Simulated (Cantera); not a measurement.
Stirred combustor or abatement burner

A perfectly stirred reactor is fed with 5.65 % C2H6, 19.8 % O2, 74.6 % N2, equivalence ratio 1.0, at 2100 Torr; it is adiabatic with a 700 K inlet, and is followed from long to short residence time, starting on the burning branch (τ in s: 0.027, 0.014, 0.0076, 0.004, 0.0021, 0.0011, 0.00059, 0.00031, 0.00016, 8.6e-05, 4.5e-05, 2.4e-05, 1.3e-05).

Detailed kinetics in Cantera: GRI-Mech 3.0 (53 species, 325 reactions).

```tsv
τ (s)	T (K)	x C2H6	x O2	x O	x HCN	x C2H	x CO2
0.027	2471	1.45e-7	0.00927	0.000797	4.48e-7	7.01e-9	0.0887
0.014	2466	2.78e-7	0.00980	0.000863	6.77e-7	1.30e-8	0.0882
0.0076	2457	5.09e-7	0.0105	0.000962	9.13e-7	2.28e-8	0.0873
0.0040	2441	9.61e-7	0.0116	0.00113	1.14e-6	3.97e-8	0.0858
0.0021	2417	1.81e-6	0.0129	0.00139	1.33e-6	6.60e-8	0.0836
0.0011	2384	3.39e-6	0.0146	0.00176	1.46e-6	1.04e-7	0.0808
0.00059	2345	6.15e-6	0.0166	0.00224	1.59e-6	1.50e-7	0.0777
0.00031	2298	1.13e-5	0.0187	0.00283	1.78e-6	2.09e-7	0.0741
0.00016	2246	2.11e-5	0.0212	0.00348	2.10e-6	2.84e-7	0.0701
8.6e-5	2195	3.87e-5	0.0239	0.00402	2.62e-6	3.77e-7	0.0659
4.5e-5	2136	7.65e-5	0.0277	0.00430	3.62e-6	5.29e-7	0.0604
2.4e-5	2068	0.000168	0.0337	0.00391	5.63e-6	8.14e-7	0.0520
1.3e-5	700	0.0565	0.198	<1e-12	<1e-12	<1e-12	<1e-12
```
x: mole fraction; the columns are a selection and need not sum to one.
